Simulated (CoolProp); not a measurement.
A single-stage vapour-compression cycle with the fluid: evaporating at 307.15 K (dew point), condensing at 356.15 K (bubble point), superheat 5 K, subcooling 8 K, compressor efficiency 0.75, no pressure losses. The same conditions are run with several fluids, on thermodynamics alone (safety and materials aside).

The numbers come from the reference Helmholtz-energy equation of state of each fluid (R227EA: Lemmon 2016; R1234yf: Lemmon 2022; ammonia: Gao 2020; benzene: Thol 2012; fluoroethane (R161): Wu 2012; R114: Platzer 1990) in CoolProp. The equations of Platzer and Polt are older, rougher fits.

Q: Rank R227EA, R1234yf, ammonia, benzene, fluoroethane (R161), R114 by cooling COP, highest first.

A: benzene (4.29), ammonia (3.81), R114 (3.73), fluoroethane (R161) (3.50), R1234yf (3.10), R227EA (3.07)

```json
[
 {"fluid": "R227EA", "pressure ratio": "3.34", "discharge temperature (K)": "356.3", "refrigerating effect (kJ/kg)": "57.8", "volumetric capacity (kJ/m³)": "2660"},
 {"fluid": "R1234yf", "pressure ratio": "3.07", "discharge temperature (K)": "364.4", "refrigerating effect (kJ/kg)": "79.6", "volumetric capacity (kJ/m³)": "3760"},
 {"fluid": "ammonia", "pressure ratio": "3.37", "discharge temperature (K)": "431.1", "refrigerating effect (kJ/kg)": "933", "volumetric capacity (kJ/m³)": "9210"},
 {"fluid": "benzene", "pressure ratio": "5.85", "discharge temperature (K)": "381.5", "refrigerating effect (kJ/kg)": "358", "volumetric capacity (kJ/m³)": "206"},
 {"fluid": "fluoroethane (R161)", "pressure ratio": "2.97", "discharge temperature (K)": "382.3", "refrigerating effect (kJ/kg)": "228", "volumetric capacity (kJ/m³)": "6050"},
 {"fluid": "R114", "pressure ratio": "3.51", "discharge temperature (K)": "356.1", "refrigerating effect (kJ/kg)": "85.2", "volumetric capacity (kJ/m³)": "1730"}
]
```

The compression ends wet for: R114.
